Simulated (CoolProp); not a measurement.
A single-stage vapour-compression cycle with the fluid: evaporating at 224.15 K (dew point), condensing at 254.15 K (bubble point), superheat 2 K, subcooling 8 K, compressor efficiency 0.75, no pressure losses. The same conditions are run with several fluids, on thermodynamics alone (safety and materials aside).

Model: reference Helmholtz-energy equation of state of each fluid (C2F6 (R116): Lemmon 2006; vinyl chloride: Thol 2022; R13: Platzer 1990; R125: Lemmon 2005; R1234ze(E): Thol 2016; chlorine: Thol 2021), in CoolProp. The equations of Platzer and Polt are older, rougher fits.

| fluid | cooling COP | pressure ratio | discharge temperature (K) | refrigerating effect (kJ/kg) | volumetric capacity (kJ/m³) |
|---|---|---|---|---|---|
| C2F6 (R116) | 4.87 | 2.80 | 260.1 | 80.6 | 2560 |
| vinyl chloride | 5.18 | 4.47 | 312.1 | 352 | 216 |
| R13 | 4.98 | 2.70 | 273.8 | 111 | 3000 |
| R125 | 5.21 | 3.61 | 268.9 | 141 | 908 |
| R1234ze(E) | 5.30 | 4.56 | 272.2 | 186 | 254 |
| chlorine | 5.02 | 3.78 | 343.2 | 276 | 524 |
